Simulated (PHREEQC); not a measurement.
0.1 g of hydrous ferric oxide (600 m²/g; 0.2 weak and 0.005 strong sites per Fe, Dzombak-Morel constants, diffuse double layer) in 1 kg of water with 0.001 mol/kgw of an inert sodium salt and 0.7 mmol/kgw CaCl2, at 25 °C; the pH is set by adding NaOH or the inert anion's acid. O2 is buffered at 0.21 atm. The system is closed to CO2. Precipitation was switched off in this run.

Base run: PHREEQC, ion-association model, wateq4f.dat. Each further column changes one thing. The table gives surface potential ψ (mV).

| pH | base | background salt from 0.001 to 0.0001 mol/kgw | oxide from 0.1 to 0.5 g/kgw | 0.00012 mol/kgw CdCl2 added |
|---|---|---|---|---|
| 4 | 199 | 203 | 198 | 198 |
| 4.5 | 182 | 185 | 181 | 181 |
| 5.5 | 140 | 142 | 140 | 140 |
| 6 | 116 | 117 | 116 | 117 |
| 6.5 | 90 | 91 | 90 | 92 |
| 7.5 | 39 | 39 | 39 | 56 |
| 8 | 15 | 15 | 15 | 47 |
| 8.5 | 0 | 0 | -2 | 40 |
| 9.5 | -6 | -5 | -16 | 29 |
| 10 | -6 | -6 | -20 | 23 |
| 10.5 | -7 | -6 | -23 | 16 |
| 11.5 | -9 | -9 | -27 | -4 |
| 12 | -12 | -12 | -30 | -10 |

 In at least one series the solution becomes supersaturated in solids that the run did not let form, among them Cd(OH)2.
